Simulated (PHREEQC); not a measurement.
Part of a PHREEQC output (ion-association model, wateq4f.dat) (species under 1e-09 mol/kgw left out):

```
Initial solution 1.

-----------------------------Solution composition------------------------------

	Elements           Molality       Moles

	F                 5.200e-02   5.200e-02
	Si                5.000e-04   5.000e-04
	Tma               3.900e-02   3.900e-02

----------------------------Description of solution----------------------------

                                       pH  =   3.700      Charge balance
                                       pe  =   4.000
                        Activity of water  =   0.999
                 Ionic strength (mol/kgw)  =   3.973e-02
                       Mass of water (kg)  =   1.000e+00
                 Total alkalinity (eq/kg)  =  -1.300e-02
                       Temperature (°C)  =  25.00
                  Electrical balance (eq)  =  -3.733e-15
 Percent error, 100*(Cat-|An|)/(Cat+|An|)  =  -0.00
                               Iterations  =  12
                                  Total H  = 1.110234e+02
                                  Total O  = 5.550622e+01

----------------------------Distribution of species----------------------------

                                               Log       Log       Log    mole V
   Species          Molality    Activity  Molality  Activity     Gamma  cm³/mol

   H+              2.310e-04   1.993e-04    -3.636    -3.700    -0.064      0.00
   H2O             5.551e+01   9.985e-01     1.744    -0.001     0.000     18.07
F             5.200e-02
   F-              3.694e-02   3.053e-02    -1.433    -1.515    -0.083     (0)
   HF              9.045e-03   9.128e-03    -2.044    -2.040     0.004     (0)
   HF2-            1.294e-03   1.069e-03    -2.888    -2.971    -0.083     (0)
   SiF6-2          5.000e-04   2.470e-04    -3.301    -3.607    -0.306     (0)
   H2F2            2.152e-04   2.171e-04    -3.667    -3.663     0.004     (0)
Si            5.000e-04
   SiF6-2          5.000e-04   2.470e-04    -3.301    -3.607    -0.306     (0)
Tma           3.900e-02
   Tma+            3.900e-02   3.240e-02    -1.409    -1.489    -0.081     (0)

------------------------------Saturation indices-------------------------------

  Phase               SI** log IAP   log K(298 K,   1 atm)

  Chalcedony       -6.34     -9.90   -3.55  SiO2
  Cristobalite     -6.31     -9.90   -3.59  SiO2
  H2(g)           -15.40    -18.55   -3.15  H2
  H2O(g)           -1.51     -0.00    1.51  H2O
  O2(g)           -52.39    -55.28   -2.89  O2
  Quartz           -5.92     -9.90   -3.98  SiO2
  Silicagel        -6.88     -9.90   -3.02  SiO2
  SiO2(a)          -7.18     -9.90   -2.71  SiO2

**For a gas, SI = log10(fugacity). Fugacity = pressure * phi / 1 atm.
  For ideal gases, phi = 1.
```

What share of the F does its main species hold, and what mean charge does dissolved F carry?

F- holds 71 % of the F; over all its species the charge per F is -0.75.

This is a speciation only: nothing precipitates in the calculation. Complexes and solids missing from the database can't appear. (CH3)4N+ isn't in the database: it is added as a free cation with an ion size of 4 Å. SiF6-2 is the database's only silicon fluoride. Rows of some solids may be left out of the saturation table. The pe isn't typed and stays at its default of 4, so the indices of metals, sulfur and redox gases mean little.
